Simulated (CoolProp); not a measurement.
A single-stage vapour-compression cycle with isopentane: evaporating at 322.15 K (dew point), condensing at 365.15 K (bubble point), superheat 0 K, subcooling 2 K, compressor efficiency 0.8, no pressure losses. Each further row changes one setting.

Computed with CoolProp (reference Helmholtz-energy equation of state, Lemmon 2006). It is a short technical equation, of lower accuracy than the large ones.

| case | cooling COP | pressure ratio | discharge temperature (K) | refrigerating effect (kJ/kg) | volumetric capacity (kJ/m³) |
|---|---|---|---|---|---|
| as stated | 4.75 | 3.03 | 365.2 | 222 | 1280 |
| evaporating temperature 327.15 K | 5.62 | 2.62 | 365.2 | 230 | 1530 |
| condensing temperature 360.15 K | 5.58 | 2.71 | 360.2 | 235 | 1360 |
| subcooling 7 K | 5.03 | 3.03 | 365.2 | 235 | 1360 |
| superheat 10 K | 4.86 | 3.03 | 365.5 | 241 | 1340 |
| compressor efficiency 0.7 | 4.15 | 3.03 | 365.2 | 222 | 1280 |

The compression ends wet for: as stated; evaporating temperature 327.15 K; condensing temperature 360.15 K; subcooling 7 K; compressor efficiency 0.7.
